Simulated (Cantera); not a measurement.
Cantera with NASA thermochemical tables; ideal gases at 1 bar, condensed phases pure. Values are per mole of reaction as written; species without (g) are pure solids or liquids, kept so even where they would boil at 1 bar.

N₂(g) + 4 HgO = 4 Hg + 2 NO₂(g), with ΔH° = 431.5 kJ and ΔS° = 311.6 J/K at 300 K.

Q: How far is the shortcut ΔG° ≈ ΔH°(300 K) − T·ΔS°(300 K) from the full temperature-dependent value at 350, 400, 450, 500, 550, 600, 650, 700, 750 K?

A: 
```json
[
 {"T (K)": "350", "shortcut (kJ)": "322.4", "full (kJ)": "322.5", "difference (kJ)": "-0.1", "difference in log10 K": "0.01"},
 {"T (K)": "400", "shortcut (kJ)": "306.9", "full (kJ)": "307.2", "difference (kJ)": "-0.4", "difference in log10 K": "0.05"},
 {"T (K)": "450", "shortcut (kJ)": "291.3", "full (kJ)": "292.1", "difference (kJ)": "-0.8", "difference in log10 K": "0.10"},
 {"T (K)": "500", "shortcut (kJ)": "275.7", "full (kJ)": "277.2", "difference (kJ)": "-1.5", "difference in log10 K": "0.16"},
 {"T (K)": "550", "shortcut (kJ)": "260.1", "full (kJ)": "262.5", "difference (kJ)": "-2.4", "difference in log10 K": "0.23"},
 {"T (K)": "600", "shortcut (kJ)": "244.5", "full (kJ)": "248.0", "difference (kJ)": "-3.4", "difference in log10 K": "0.30"},
 {"T (K)": "650", "shortcut (kJ)": "229.0", "full (kJ)": "233.6", "difference (kJ)": "-4.7", "difference in log10 K": "0.38"},
 {"T (K)": "700", "shortcut (kJ)": "213.4", "full (kJ)": "219.5", "difference (kJ)": "-6.1", "difference in log10 K": "0.46"},
 {"T (K)": "750", "shortcut (kJ)": "197.8", "full (kJ)": "205.5", "difference (kJ)": "-7.7", "difference in log10 K": "0.54"}
]
```
The shortcut ignores the heat-capacity change of the reaction.
